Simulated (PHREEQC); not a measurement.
A PHREEQC input (ion-association model, wateq4f.dat):

```
SOLUTION 1
  temp 20
  units mg/kgw
  pH 6.76
  pe 10.9
  Na 0.123
  K 0.0252
  Ca 0.434
  Mg 0.115
  Cl 0.662
  S(6) 0.263 as SO4
  Alkalinity 0.888
  F 0.000159
  Sr 0.00371
  Cu(2) 0.0119
  B 0.000283
  Br 0.000462
  O(0) 0.00753
END
USE solution 1
EQUILIBRIUM_PHASES 1
  Celestite 0 0
  Quartz 0 0.5
  CO2(g) -2.5 10
END
```

The run finishes without an error or a warning.

Its last state differs from that of the intended input:

| quantity | as run | intended |
|---|---|---|
| pH | 5.59 | 5.53 |
| ionic strength (mol/kgw) | 6.08e-5 | 5.96e-5 |
| HCO3- (mol/kgw) | 2.03e-5 | 1.75e-5 |
| H3SiO4- (mol/kgw) | 4.28e-9 | 3.70e-9 |
| CaHCO3+ (mol/kgw) | 2.48e-9 | 2.14e-9 |
| CuHCO3+ (mol/kgw) | 1.81e-9 | 1.56e-9 |

One thing in the input isn't as intended. What explains the difference?

This is not unique; one that fits is The fault: 'as HCO3' left off the alkalinity, which is then read as CaCO3.
